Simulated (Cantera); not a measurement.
# Reactions in the system H-K-O

Standard-state values (1 bar) from the NASA 1993 polynomials, evaluated with Cantera. Values are per mole of reaction as written; species without (g) are pure solids or liquids, kept so even where they would boil at 1 bar.

OH(g) + K → KOH

```csv
T (K),ΔH° (kJ),ΔS° (J/K),ΔG° (kJ),log10 K,condensed phases
300,-464.1,-169.5,-413.2,71.95,"K(s), KOH(s)"
548,-456.8,-156.8,-370.9,35.35,"K(l), KOH(s)"
623,-455.4,-154.4,-359.2,30.12,"K(l), KOH(s)"
698,-445.3,-139.5,-348.0,26.04,"K(l), KOH(l)"
773,-443.5,-137.1,-337.6,22.81,"K(l), KOH(l)"
848,-441.8,-134.9,-327.4,20.17,"K(l), KOH(l)"
923,-440.1,-133.0,-317.3,17.96,"K(l), KOH(l)"
998,-438.4,-131.2,-307.4,16.09,"K(l), KOH(l)"
1073,-436.8,-129.7,-297.7,14.49,"K(l), KOH(l)"
1148,-435.3,-128.3,-288.0,13.10,"K(l), KOH(l)"
1223,-433.9,-127.1,-278.4,11.89,"K(l), KOH(l)"
1298,-432.6,-126.1,-268.9,10.82,"K(l), KOH(l)"
```

2 KOH → 2 K(g) + H2O(g) + O(g)

| T (K) | ΔH° (kJ) | ΔS° (J/K) | ΔG° (kJ) | log10 K | condensed phases |
|---|---|---|---|---|---|
| 300 | 1034.7 | 512.5 | 881.0 | -153.39 | KOH(s) |
| 548 | 1009.7 | 459.0 | 758.2 | -72.27 | KOH(s) |
| 623 | 1005.3 | 451.5 | 724.0 | -60.70 | KOH(s) |
| 698 | 983.6 | 419.4 | 690.9 | -51.70 | KOH(l) |
| 773 | 978.7 | 412.7 | 659.7 | -44.58 | KOH(l) |
| 848 | 973.8 | 406.6 | 629.0 | -38.74 | KOH(l) |
| 923 | 969.0 | 401.2 | 598.7 | -33.88 | KOH(l) |
| 998 | 964.3 | 396.3 | 568.8 | -29.77 | KOH(l) |
| 1073 | 959.7 | 391.8 | 539.2 | -26.25 | KOH(l) |
| 1148 | 955.1 | 387.7 | 510.0 | -23.21 | KOH(l) |
| 1223 | 950.6 | 383.9 | 481.1 | -20.55 | KOH(l) |
| 1298 | 946.2 | 380.4 | 452.4 | -18.21 | KOH(l) |
